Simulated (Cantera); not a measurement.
Stirred combustor or abatement burner

A perfectly stirred reactor is fed with 5.65 % C2H6, 19.8 % O2, 74.6 % N2, equivalence ratio 1.0, at 1.00 bar; it is adiabatic with a 350 K inlet, and is followed from long to short residence time, starting on the burning branch (τ in s: 0.099, 0.047, 0.022, 0.011, 0.005, 0.0024, 0.0011, 0.00053, 0.00025, 0.00012, 5.7e-05).

Model: GRI-Mech 3.0 (53 species, 325 reactions), integrated in Cantera.

| τ (s) | T (K) | x C2H6 | x O2 | x HCO | x CH3 | x CO |
|---|---|---|---|---|---|---|
| 0.099 | 2261 | 2.04e-7 | 0.00770 | 2.90e-8 | 1.28e-6 | 0.0145 |
| 0.047 | 2244 | 4.23e-7 | 0.00872 | 5.82e-8 | 2.16e-6 | 0.0160 |
| 0.022 | 2218 | 8.78e-7 | 0.0102 | 1.19e-7 | 3.47e-6 | 0.0181 |
| 0.011 | 2186 | 1.68e-6 | 0.0118 | 2.31e-7 | 5.28e-6 | 0.0205 |
| 0.0050 | 2142 | 3.43e-6 | 0.0139 | 4.98e-7 | 8.79e-6 | 0.0236 |
| 0.0024 | 2096 | 6.59e-6 | 0.0160 | 1.02e-6 | 1.48e-5 | 0.0266 |
| 0.0011 | 2043 | 1.32e-5 | 0.0184 | 2.20e-6 | 2.73e-5 | 0.0299 |
| 0.00053 | 1990 | 2.60e-5 | 0.0210 | 4.51e-6 | 5.03e-5 | 0.0332 |
| 0.00025 | 1934 | 5.51e-5 | 0.0242 | 9.54e-6 | 0.000101 | 0.0375 |
| 0.00012 | 1869 | 0.000132 | 0.0296 | 2.05e-5 | 0.000225 | 0.0446 |
| 5.7e-5 | 350 | 0.0565 | 0.198 | <1e-12 | <1e-12 | <1e-12 |
x: mole fraction; the columns are a selection and need not sum to one.
